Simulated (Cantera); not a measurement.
**Ignition delay**

Mixture: C2H4 : O2 : N2 = 1 : 2.14 : 8.06 (molar parts), at 750 Torr, adiabatic and at constant pressure. Ignition delay is the time to a rise of 400 K.

Computed with Cantera and GRI-Mech 3.0 (53 species, 325 reactions). GRI-Mech 3.0 was tuned for natural gas; its chemistry of ethylene as a main component is partial and can be far from experiment.

```
T0 (K)  delay (ms)
------  ----------
1000           270
1050          52.1
1100          8.56
1150          1.86
1200         0.499
1250         0.189
1300         0.103
1350        0.0674
1400        0.0485
```

The apparent activation energy between 1300 and 1400 K is 110 kJ/mol.
